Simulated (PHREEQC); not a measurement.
Part of a PHREEQC output (ion-association model, wateq4f.dat) (species under 1e-09 mol/kgw left out):

```
Initial solution 1.

-----------------------------Solution composition------------------------------

	Elements           Molality       Moles

	Al                2.900e-04   2.900e-04
	K                 3.200e-03   3.200e-03
	N(5)              8.700e-04   8.700e-04
	S(6)              3.200e-03   3.200e-03

----------------------------Description of solution----------------------------

                                       pH  =   2.599      Charge balance
                                       pe  =   4.000
                        Activity of water  =   1.000
                 Ionic strength (mol/kgw)  =   9.050e-03
                       Mass of water (kg)  =   1.000e+00
                 Total alkalinity (eq/kg)  =  -3.200e-03
                       Temperature (°C)  =  25.00
                  Electrical balance (eq)  =   3.469e-18
 Percent error, 100*(Cat-|An|)/(Cat+|An|)  =   0.00
                               Iterations  =  12
                                  Total H  = 1.110156e+02
                                  Total O  = 5.552163e+01

----------------------------Distribution of species----------------------------

                                               Log       Log       Log    mole V
   Species          Molality    Activity  Molality  Activity     Gamma  cm³/mol

   H+              2.745e-03   2.516e-03    -2.561    -2.599    -0.038      0.00
   H2O             5.551e+01   9.998e-01     1.744    -0.000     0.000     18.07
Al            2.900e-04
   AlSO4+          2.032e-04   1.842e-04    -3.692    -3.735    -0.043     (0)
   Al+3            7.574e-05   3.456e-05    -4.121    -4.461    -0.341     (0)
   Al(SO4)2-       1.083e-05   9.819e-06    -4.965    -5.008    -0.043     (0)
   AlOH+2          1.999e-07   1.364e-07    -6.699    -6.865    -0.166     (0)
   AlHSO4+2        6.102e-08   4.110e-08    -7.215    -7.386    -0.172     (0)
K             3.200e-03
   K+              3.163e-03   2.861e-03    -2.500    -2.544    -0.044     (0)
   KSO4-           3.728e-05   3.388e-05    -4.429    -4.470    -0.042     (0)
N(5)          8.700e-04
   NO3-            8.700e-04   7.855e-04    -3.060    -3.105    -0.044     (0)
S(6)          3.200e-03
   SO4-2           2.483e-03   1.686e-03    -2.605    -2.773    -0.168     (0)
   HSO4-           4.548e-04   4.124e-04    -3.342    -3.385    -0.043     (0)
   AlSO4+          2.032e-04   1.842e-04    -3.692    -3.735    -0.043     (0)
   KSO4-           3.728e-05   3.388e-05    -4.429    -4.470    -0.042     (0)
   Al(SO4)2-       1.083e-05   9.819e-06    -4.965    -5.008    -0.043     (0)
   AlHSO4+2        6.102e-08   4.110e-08    -7.215    -7.386    -0.172     (0)

------------------------------Saturation indices-------------------------------

  Phase               SI** log IAP   log K(298 K,   1 atm)

  Al(OH)3(a)       -7.46      3.34   10.80  Al(OH)3
  AlumK            -7.38    -12.55   -5.17  KAl(SO4)2:12H2O
  Alunite          -4.48     -5.88   -1.40  KAl3(SO4)2(OH)6
  Basaluminite    -17.33      5.37   22.70  Al4(OH)10SO4
  Boehmite         -5.25      3.34    8.58  AlOOH
  Diaspore         -3.54      3.34    6.88  AlOOH
  Gibbsite         -4.77      3.34    8.11  Al(OH)3
  H2(g)           -13.20    -16.35   -3.15  H2
  H2O(g)           -1.51     -0.00    1.51  H2O
  Jurbanite        -1.41     -4.64   -3.23  AlOHSO4
  O2(g)           -56.79    -59.68   -2.89  O2

**For a gas, SI = log10(fugacity). Fugacity = pressure * phi / 1 atm.
  For ideal gases, phi = 1.
```

Task: What share of the K does its main species hold, and what mean charge does dissolved K carry?

Result: K+ holds 99 % of the K; over all its species the charge per K is 0.98.

Precipitation was switched off in this run. Rows of some solids may be left out of the saturation table. The pe isn't typed and stays at its default of 4, so the indices of metals, sulfur and redox gases mean little.
